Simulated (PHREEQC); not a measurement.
Predominance of As at 25 °C: total As 7e-06 mol/kgw, in an inert sodium salt; pH is set by adding NaOH or an inert acid, and the ionic strength runs from 0.0010 to 0.14 mol/kgw over the map. No CO2 enters from the air. The second axis is pe, inside the stability field of water, with full redox equilibrium. Solids allowed: Arsenolite, As_native. Others were left out.  Each point names the form that holds most of the As.

Equilibrium calculation in PHREEQC: ion-association model, wateq4f.dat.

### Question
At pe = 14, how does the predominant form change with pH (grid from 1 to 6, step 1)?

### Answer
H3AsO4 (aq) at pH 1 to 2; H2AsO4- at pH 3 to 6.

### Question
At pe = 2, how does the predominant form change with pH (grid from 1 to 13, step 1)?

### Answer
H3AsO3 (aq) at pH 1 to 5; H2AsO4- at pH 6 to 7; HAsO4-2 at pH 8 to 11; AsO4-3 at pH 12 to 13.

Phases and species missing from the database can't appear, and slow reactions may keep a real system off this map.
